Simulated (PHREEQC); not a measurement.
Part of a PHREEQC output (ion-association model, phreeqc.dat) (species under 1e-09 mol/kgw left out):

```
Initial solution 1.

-----------------------------Solution composition------------------------------

	Elements           Molality       Moles

	Cl                5.520e-02   5.520e-02
	Na                1.200e-03   1.200e-03
	S(6)              1.200e-01   1.200e-01
	Zn                1.470e-01   1.470e-01

----------------------------Description of solution----------------------------

                                       pH  =   5.347      Charge balance
                                       pe  =   4.000
    Specific Conductance (µS/cm,  25°C)  = 11885
                        Density (g/cm³)  =   1.01954
                               Volume (L)  =   1.00351
                        Activity of water  =   0.996
                 Ionic strength (mol/kgw)  =   3.047e-01
                       Mass of water (kg)  =   1.000e+00
                 Total alkalinity (eq/kg)  =   2.173e-17
                       Temperature (°C)  =  25.00
                  Electrical balance (eq)  =  -1.451e-15
 Percent error, 100*(Cat-|An|)/(Cat+|An|)  =  -0.00
                               Iterations  =   8
                                  Total H  = 1.110125e+02
                                  Total O  = 5.598623e+01

----------------------------Distribution of species----------------------------

                                               Log       Log       Log    mole V
   Species          Molality    Activity  Molality  Activity     Gamma  cm³/mol

   H+              5.754e-06   4.498e-06    -5.240    -5.347    -0.107      0.00
   OH-             3.332e-09   2.241e-09    -8.477    -8.650    -0.172     -3.29
   H2O             5.551e+01   9.959e-01     1.744    -0.002     0.000     18.07
Cl            5.520e-02
   Cl-             5.213e-02   3.568e-02    -1.283    -1.448    -0.165     18.55
   ZnCl+           2.914e-03   2.001e-03    -2.536    -2.699    -0.163    -14.71
   ZnCl2           6.970e-05   7.477e-05    -4.157    -4.126     0.030    102.03
   ZnOHCl          5.081e-06   5.451e-06    -5.294    -5.264     0.030     (0)
   ZnCl3-          4.359e-06   2.994e-06    -5.361    -5.524    -0.163     15.11
   ZnCl4-2         2.086e-07   5.354e-08    -6.681    -7.271    -0.591    148.11
Na            1.200e-03
   Na+             1.139e-03   8.315e-04    -2.943    -3.080    -0.137     -0.81
   NaSO4-          6.062e-05   4.369e-05    -4.217    -4.360    -0.142     18.57
S(6)          1.200e-01
   ZnSO4           4.773e-02   5.120e-02    -1.321    -1.291     0.030     21.71
   SO4-2           4.201e-02   1.048e-02    -1.377    -1.979    -0.603     16.48
   Zn(SO4)2-2      1.510e-02   4.363e-03    -1.821    -2.360    -0.539     -8.91
   NaSO4-          6.062e-05   4.369e-05    -4.217    -4.360    -0.142     18.57
   HSO4-           6.253e-06   4.585e-06    -5.204    -5.339    -0.135     40.74
Zn            1.470e-01
   Zn+2            8.117e-02   2.083e-02    -1.091    -1.681    -0.591    -24.36
   ZnSO4           4.773e-02   5.120e-02    -1.321    -1.291     0.030     21.71
   Zn(SO4)2-2      1.510e-02   4.363e-03    -1.821    -2.360    -0.539     -8.91
   ZnCl+           2.914e-03   2.001e-03    -2.536    -2.699    -0.163    -14.71
   ZnCl2           6.970e-05   7.477e-05    -4.157    -4.126     0.030    102.03
   ZnOH+           6.898e-06   5.058e-06    -5.161    -5.296    -0.135     (0)
   ZnOHCl          5.081e-06   5.451e-06    -5.294    -5.264     0.030     (0)
   ZnCl3-          4.359e-06   2.994e-06    -5.361    -5.524    -0.163     15.11
   ZnCl4-2         2.086e-07   5.354e-08    -6.681    -7.271    -0.591    148.11
   Zn(OH)2         1.199e-08   1.286e-08    -7.921    -7.891     0.030     (0)

------------------------------Saturation indices-------------------------------

  Phase               SI** log IAP   log K(298 K,   1 atm)

  H2(g)           -18.74    -21.84   -3.10  H2
  H2O(g)           -1.50     -0.00    1.50  H2O
  Halite           -6.10     -4.53    1.57  NaCl
  O2(g)           -45.80    -48.70   -2.89  O2
  Zn(OH)2(e)       -2.49      9.01   11.50  Zn(OH)2

**For a gas, SI = log10(fugacity). Fugacity = pressure * phi / 1 atm.
  For ideal gases, phi = 1.
```

What share of the Cl does its main species hold, and what mean charge does dissolved Cl carry?

Cl- holds 94 % of the Cl; over all its species the charge per Cl is -0.89.

No solid was allowed to form. Rows of some solids may be left out of the saturation table. The pe isn't typed and stays at its default of 4, so the indices of metals, sulfur and redox gases mean little. The printed conductance leaves out ions that have no diffusion coefficient in the database.
